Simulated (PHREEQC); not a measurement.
Synthetic water in mg/kgw, 25 °C, pH 6.4, pe 0.1: Na 1.01; K 0.00522; Ca 0.717; Mg 0.351; Cl 1.37; S(6) as SO4 0.126; Alkalinity as HCO3 4.09; F 0.0288; Mn(2) 0.13; Sr 0.00778; Si as SiO2 0.0579; Fe(2) 0.00447; Ba 0.227.

Na is adjusted to close the charge balance.
Valence states are taken as typed.

Computed with PHREEQC (ion-association model, wateq4f.dat).

```json
[
 {"quantity": "HCO3- (mol/kgw)", "before": "6.73e-5", "after": "6.66e-5"},
 {"quantity": "CO2 (mol/kgw)", "before": "5.94e-5", "after": "5.88e-6"},
 {"quantity": "CaHCO3+ (mol/kgw)", "before": "1.45e-8", "after": "1.43e-8"},
 {"quantity": "MnHCO3+ (mol/kgw)", "before": "1.33e-8", "after": "1.31e-8"},
 {"quantity": "MgHCO3+ (mol/kgw)", "before": "1.08e-8", "after": "1.06e-8"},
 {"quantity": "CO3-2 (mol/kgw)", "before": "8.27e-9", "after": "8.18e-8"},
 {"quantity": "SI of Barite (BaSO4)", "before": "-1.75", "after": "-1.75"},
 {"quantity": "SI of Quartz (SiO2)", "before": "-2.04", "after": "-2.04"}
]
```

Task: Which change was made?
A. pH from 6.4 to 7.4 at the same alkalinity
B. pH from 6.4 to 6.9 at the same alkalinity
C. F from 0.0288 to 0.0576 mg/kgw
D. all concentrations times 3 at the same typed pH

Result: A, pH from 6.4 to 7.4 at the same alkalinity

This is a speciation only: nothing precipitates in the calculation. SiF6-2 is the database's only silicon fluoride. Fluoro complexes past AlF4- and FeF3 are missing from the database.
